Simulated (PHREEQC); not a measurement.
A solution holds 0.0001 mol H2S, 0.026 mol NaOH and 0.00056 mol ZnCl2 per kg of water, at 25 °C. Closed to the air; pH follows from the charge balance.

Model: ion-association model, phreeqc.dat, run in PHREEQC.

Task: Give the saturation index SI = log(IAP/K) of Sphalerite (ZnS), Zn(OH)2(e) (Zn(OH)2), before anything precipitates. Which could form?

Result: Sphalerite +7.64; Zn(OH)2(e) +1.06. Supersaturated: Sphalerite, Zn(OH)2(e). (pH 12.31.)

The database's pK near 12.9 for HS-/S-2 is now thought far too low, so its S-2 is overstated.
